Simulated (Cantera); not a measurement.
Standard-state values (1 bar) from the NASA 1993 polynomials, evaluated with Cantera. Values are per mole of reaction as written; species without (g) are pure solids or liquids, kept so even where they would boil at 1 bar.

NO(g) + CaO → NO2(g) + Ca, with ΔH° = 578.0 kJ and ΔS° = 33.7 J/K at 300 K.

Q: How far is the shortcut ΔG° ≈ ΔH°(300 K) − T·ΔS°(300 K) from the full temperature-dependent value at 473, 573, 673, 773, 873, 973, 1073, 1173, 1273, 1373, 1473 K?

A: 
```
T (K)  shortcut (kJ)  full (kJ)  difference (kJ)  difference in log10 K  condensed phases
-----  -------------  ---------  ---------------  ---------------------  ----------------
473            562.1      562.5             -0.4                   0.04     CaO(s), Ca(s)
573            558.7      559.6             -0.9                   0.08     CaO(s), Ca(s)
673            555.3      556.8             -1.4                   0.11     CaO(s), Ca(s)
773            552.0      554.0             -2.0                   0.13     CaO(s), Ca(s)
873            548.6      551.2             -2.5                   0.15     CaO(s), Ca(s)
973            545.3      548.4             -3.1                   0.17     CaO(s), Ca(s)
1073           541.9      545.6             -3.8                   0.18     CaO(s), Ca(s)
1173           538.5      542.5             -4.0                   0.18     CaO(s), Ca(l)
1273           535.2      539.0             -3.8                   0.16     CaO(s), Ca(l)
1373           531.8      535.4             -3.6                   0.14     CaO(s), Ca(l)
1473           528.4      531.8             -3.4                   0.12     CaO(s), Ca(l)
```
The shortcut ignores heat capacities and the phase changes listed.
